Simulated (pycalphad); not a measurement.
All values are pycalphad results on the COST 507 light-alloy database (1999) (1 atm), not direct measurements. No gas phase is included, though pure Mg would boil below 1650 K. The database dates from 1999; later assessments differ in places, in temperatures and in the compounds included. Diffusion is slow at the low end, where real alloys seldom reach equilibrium.

**Question.** How does the equilibrium phase assembly of Mg-0.29Si-6.96Cu (at.%) change on cooling from 1650 K to 350 K?

**Answer.** 
| T (K) | phases above | phases below |
|---|---|---|
| 860.3 | liquid | hcp + liquid |
| 756.0 | hcp + liquid | CUMG2 + hcp + liquid |
| 751.5 | CUMG2 + hcp + liquid | CUMG2 + hcp + MG2SI |
Changes were sought between steps of 50 K, so a narrower field can be missed.

Database names, with the compositions (at.%) that they take in these runs: CUMG2: Mg 67 Cu 33; MG2SI: Mg 67 Si 33.
